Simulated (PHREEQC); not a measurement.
Consider water at 25 °C with 0.059 mol Na2HPO4, 7.8e-05 mol FeSO4 and 0.0079 mol NH4Cl per kg of water. It is in equilibrium with CO2 at log p = -2 (atm). Otherwise closed; pH follows from the charge balance.

Computed with PHREEQC (ion-association model, wateq4f.dat).

Q: The ionic strength comes out as 0.170 mol/kgw. What activity coefficients do NH4SO4-, H2PO4-, NaSO4-, FeH2PO4+, HPO4-2 get?

A: NH4SO4- 0.75, H2PO4- 0.76, NaSO4- 0.76, FeH2PO4+ 0.76, HPO4-2 0.32.

Precipitation was switched off in this run. Examples of supersaturated solids here: Vivianite. Others may be too. H3PO4, which wateq4f.dat lacks, is added to it with the constant of phreeqc.dat.
